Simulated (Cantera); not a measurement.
Input (Python, Cantera) and output of one run.

```python
import numpy as np
import cantera as ct

gas_names = """
    N VO2 NO O3 N2
""".split()
cond_names = """
    VO(s) VO(L) VN(s)
""".split()


# ... load() reads the species with a 1 bar reference pressure and builds the phases ...
species = {s.name: s for s in load("nasa_gas.yaml", gas_names) + load("nasa_condensed.yaml", cond_names)}
# Each term lists the table entries of one substance; the one whose range holds T is used.
reactions = {
    'N(g) + VO2(g) = VO + NO(g)':
        [(-1, ['N']), (-1, ['VO2']), (1, ['VO(s)', 'VO(L)']), (1, ['NO'])],
    '2 O3(g) + 6 VN = 6 VO + 3 N2(g)':
        [(-2, ['O3']), (-6, ['VN(s)']), (6, ['VO(s)', 'VO(L)']), (3, ['N2'])],
}


def pick(names, T):
    return next(species[n] for n in names if species[n].thermo.min_temp <= T <= species[n].thermo.max_temp)


results = []
for label, terms in reactions.items():
    print(label)
    print("     T/K   dH/kJ  dS/(J/K)   dG/kJ   log10 K")
    for T in [300, 548, 648, 748, 848, 948, 1048, 1148, 1248]:
        used = [(nu, pick(names, T)) for nu, names in terms]
        dH = sum(nu * s.thermo.h(T) for nu, s in used) / 1e6
        dS = sum(nu * s.thermo.s(T) for nu, s in used) / 1e3
        dG = dH - T * dS / 1e3
        logK = -dG * 1e6 / (ct.gas_constant * T * np.log(10))
        results.append((label, T, dH, dS, dG, logK, [s.name for _, s in used]))
        print(f"{T:8g} {dH:8.1f} {dS:8.1f} {dG:8.1f} {logK:8.2f}")
```

Output:

```
N(g) + VO2(g) = VO + NO(g)
     T/K   dH/kJ  dS/(J/K)   dG/kJ   log10 K
     300   -580.5   -168.7   -529.9    92.27
     548   -577.8   -162.1   -489.0    46.61
     648   -576.6   -160.1   -472.9    38.12
     748   -575.3   -158.2   -457.0    31.91
     848   -573.9   -156.4   -441.2    27.18
     948   -572.2   -154.6   -425.7    23.46
    1048   -570.4   -152.8   -410.3    20.45
    1148   -568.5   -151.0   -395.1    17.98
    1248   -566.3   -149.2   -380.1    15.91
2 O3(g) + 6 VN = 6 VO + 3 N2(g)
     T/K   dH/kJ  dS/(J/K)   dG/kJ   log10 K
     300  -1571.3    107.9  -1603.6   279.21
     548  -1562.3    130.5  -1633.9   155.73
     648  -1560.2    134.1  -1647.1   132.77
     748  -1558.2    137.0  -1660.7   115.97
     848  -1556.0    139.8  -1674.5   103.14
     948  -1553.5    142.6  -1688.6    93.04
    1048  -1550.7    145.3  -1703.0    84.88
    1148  -1547.6    148.2  -1717.7    78.15
    1248  -1544.0    151.2  -1732.6    72.52
```

Source: NASA polynomial tables (part measured, part estimated), evaluated in Cantera. VN, VO: taken at fixed stoichiometry. Condensed species are held in their standard states even where they would react or evaporate.
